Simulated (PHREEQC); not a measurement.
PHREEQC input (ion-association model, wateq4f.dat):

```
SOLUTION_MASTER_SPECIES
  Tma  Tma+  0  Tma  74.145  # tetramethylammonium, taken as a free cation
SOLUTION_SPECIES
  Tma+ = Tma+
    -log_k 0
    -gamma 4.0 0
SOLUTION 1
  temp 25
  units mmol/kgw
  pH 7 charge
  Cl 26
  Tma 26
  N(-3) 1.8
END
```

Output (species under 1e-10 mol/kgw left out):

```
Initial solution 1.

-----------------------------Solution composition------------------------------

	Elements           Molality       Moles

	Cl                2.600e-02   2.600e-02
	N(-3)             1.800e-03   1.800e-03
	Tma               2.600e-02   2.600e-02

----------------------------Description of solution----------------------------

                                       pH  =  10.223      Charge balance
                                       pe  =   4.000
                        Activity of water  =   0.999
                 Ionic strength (mol/kgw)  =   2.620e-02
                       Mass of water (kg)  =   1.000e+00
                 Total alkalinity (eq/kg)  =   1.800e-03
                       Temperature (°C)  =  25.00
                  Electrical balance (eq)  =   2.429e-17
 Percent error, 100*(Cat-|An|)/(Cat+|An|)  =   0.00
                               Iterations  =   7
                                  Total H  = 1.110182e+02
                                  Total O  = 5.550641e+01

----------------------------Distribution of species----------------------------

                                               Log       Log       Log    mole V
   Species          Molality    Activity  Molality  Activity     Gamma  cm³/mol

   OH-             1.963e-04   1.673e-04    -3.707    -3.777    -0.070     (0)
   H2O             5.551e+01   9.991e-01     1.744    -0.000     0.000     18.07
Cl            2.600e-02
   Cl-             2.600e-02   2.217e-02    -1.585    -1.654    -0.069     (0)
N(-3)         1.800e-03
   NH3             1.604e-03   1.604e-03    -2.795    -2.795     0.000     (0)
   NH4+            1.963e-04   1.683e-04    -3.707    -3.774    -0.067     (0)
Tma           2.600e-02
   Tma+            2.600e-02   2.223e-02    -1.585    -1.653    -0.068     (0)

------------------------------Saturation indices-------------------------------

  Phase               SI** log IAP   log K(298 K,   1 atm)

  H2(g)           -28.45    -31.60   -3.15  H2
  H2O(g)           -1.51     -0.00    1.51  H2O
  NH3(g)           -4.56     -2.79    1.77  NH3
  O2(g)           -26.30    -29.19   -2.89  O2

**For a gas, SI = log10(fugacity). Fugacity = pressure * phi / 1 atm.
  For ideal gases, phi = 1.
```

No solid was allowed to form. (CH3)4N+ isn't in the database: it is added as a free cation with an ion size of 4 Å. Rows of some solids may be left out of the saturation table. The pe isn't typed and stays at its default of 4, so the indices of metals, sulfur and redox gases mean little.
